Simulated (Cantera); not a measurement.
Cantera with NASA thermochemical tables; ideal gases at 1 bar, condensed phases pure. Values are per mole of reaction as written; species without (g) are pure solids or liquids, kept so even where they would boil at 1 bar.

Question: Between 898 and 1598 K, where is each reaction favourable under standard conditions?
- HBO2(g) = B + H(g) + O2(g)
- 2 B + H2O2(g) = 2 H(g) + B2O2(g)

Answer: 
- HBO2(g) = B + H(g) + O2(g): ΔG° is 694 kJ at 898 K and 617 kJ at 1598 K; it stays positive (K < 1). ΔH° is 798 kJ and ΔS° 113 J/K at 1598 K.
- 2 B + H2O2(g) = 2 H(g) + B2O2(g): ΔG° is -96 kJ at 898 K and -271 kJ at 1598 K; it stays negative (K > 1). ΔH° is 129 kJ and ΔS° 251 J/K at 1598 K.
